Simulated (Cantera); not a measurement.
A closed system holds: 1 mol CH3OH, 2.7 mol NH3, 14 mol H2, held at 2823.15 K and 4300 Pa.

Equilibrium computed with Cantera from the NASA thermochemical tables; the gas is ideal and each condensed phase is pure. Candidate condensed phases: C, C6H6, C7H8, C8H18, H2O; 136 gas species. Rates play no part.

Base state: H2 0.585, H 0.327, N2 0.0504, CO 0.0373, HCN 1.68e-5, H2O 1.67e-5 (mole fractions); condensed: gas only.

Question: What changes in the equilibrium state with this change: CH3OH replaced by C?

Answer: 
| species | before | after |
|---|---|---|
| H2 | 0.585 | 0.592 |
| H | 0.327 | 0.329 |
| N2 | 0.0504 | 0.0480 |
| CO | 0.0373 | 0 |
| HCN | 1.68e-5 | 0.0166 |
| C2H2 (acetylene) | 9.66e-9 | 0.00994 |
| C2H | <1e-9 | 0.000725 |
| C3 | <1e-9 | 0.000310 |
| C4H2 | <1e-9 | 6.95e-5 |
| C2 | <1e-9 | 4.45e-5 |
| C2H2 (vinylidene) | <1e-9 | 2.03e-5 |
